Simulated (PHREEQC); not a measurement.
Part of a PHREEQC output (ion-association model, phreeqc.dat) (species under 1e-09 mol/kgw left out):

```
Initial solution 1.

-----------------------------Solution composition------------------------------

	Elements           Molality       Moles

	F                 2.630e-01   2.630e-01
	P                 1.000e-04   1.000e-04
	S(6)              2.600e-04   2.600e-04
	Si                3.900e-02   3.900e-02

----------------------------Description of solution----------------------------

                                       pH  =   1.234      Charge balance
                                       pe  =   4.000
    Specific Conductance (µS/cm,  85°C)  = 54950
                        Density (g/cm³)  =   0.97261
                               Volume (L)  =   1.03479
                        Activity of water  =   0.997
                 Ionic strength (mol/kgw)  =   1.086e-01
                       Mass of water (kg)  =   1.000e+00
                 Total alkalinity (eq/kg)  =  -2.636e-01
                       Temperature (°C)  =  85.00
                  Electrical balance (eq)  =  -4.111e-13
 Percent error, 100*(Cat-|An|)/(Cat+|An|)  =  -0.00
                               Iterations  =  14
                                  Total H  = 1.111443e+02
                                  Total O  = 5.551970e+01

----------------------------Distribution of species----------------------------

                                               Log       Log       Log    mole V
   Species          Molality    Activity  Molality  Activity     Gamma  cm³/mol

   H+              7.254e-02   5.830e-02    -1.139    -1.234    -0.095      0.00
   H2O             5.551e+01   9.973e-01     1.744    -0.001     0.000     18.60
F             2.630e-01
   HF              4.674e-02   4.792e-02    -1.330    -1.319     0.011     13.97
   SiF6-2          3.599e-02   1.168e-02    -1.444    -1.933    -0.489     43.57
   F-              2.281e-04   1.664e-04    -3.642    -3.779    -0.137     -2.47
   HF2-            4.480e-05   3.364e-05    -4.349    -4.473    -0.124     22.62
P             1.000e-04
   H3PO4           9.203e-05   9.436e-05    -4.036    -4.025     0.011     49.16
   H2PO4-          7.967e-06   6.061e-06    -5.099    -5.217    -0.119     31.81
S(6)          2.600e-04
   HSO4-           2.392e-04   1.796e-04    -3.621    -3.746    -0.124     41.66
   SO4-2           2.084e-05   6.695e-06    -4.681    -5.174    -0.493     16.54
Si            3.900e-02
   SiF6-2          3.599e-02   1.168e-02    -1.444    -1.933    -0.489     43.57
   H4SiO4          3.010e-03   3.086e-03    -2.521    -2.511     0.011     49.23

------------------------------Saturation indices-------------------------------

  Phase               SI** log IAP   log K(358 K,   1 atm)

  Chalcedony        0.46     -2.51   -2.97  SiO2
  H2(g)           -10.71    -13.83   -3.12  H2
  H2O(g)           -0.25     -0.00    0.25  H2O
  O2(g)           -45.48    -48.59   -3.11  O2
  Quartz            0.74     -2.51   -3.24  SiO2
  SiO2(a)          -0.21     -2.51   -2.30  SiO2

**For a gas, SI = log10(fugacity). Fugacity = pressure * phi / 1 atm.
  For ideal gases, phi = 1.
```

What share of the F does its main species hold, and what mean charge does dissolved F carry?

SiF6-2 holds 82 % of the F; over all its species the charge per F is -0.27.

This is a speciation only: nothing precipitates in the calculation. The solution is supersaturated, for example in Quartz (slow to form), Chalcedony (slow to form), so a real one may precipitate; this is no full list. Species that the database lacks are ignored. Away from 25 °C the constants follow the database's enthalpies or fits; those with neither stay at their 25 °C values. SiF6-2 is the database's only silicon fluoride. Rows of some solids may be left out of the saturation table. The pe isn't typed and stays at its default of 4, so the indices of metals, sulfur and redox gases mean little. The printed conductance leaves out ions that have no diffusion coefficient in the database. Solids whose constants lack an enthalpy keep their 25 °C log K in the table.
